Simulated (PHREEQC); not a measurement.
A made-up water analysis in mmol/kgw, 45 °C, pH 2.48, pe 9.3: Na 70.7; K 0.819; Ca 0.757; Mg 2.87; Cl 22.3; S(6) 32.6; Ni 0.0109; Zn 0.0142; Li 0.0879; Sr 2.24; Pb 0.0943.

Valence states are taken as typed.

The numbers come from PHREEQC with the ion-association model, wateq4f.dat.

This is a speciation only: nothing precipitates in the calculation.

Order these Ni species by the share of Ni that they hold, largest first: NiCl+, Ni+2, NiSO4.

Ni+2 (61 %), NiSO4 (38 %), NiCl+ (1.2 %)

The pH is 2.48 and the ionic strength 0.101 mol/kgw. The solution is supersaturated, for example in Celestite, Anglesite, so a real one may precipitate; this is no full list. At this temperature some constants are extrapolated from 25 °C, and those without enthalpy data are left unchanged.
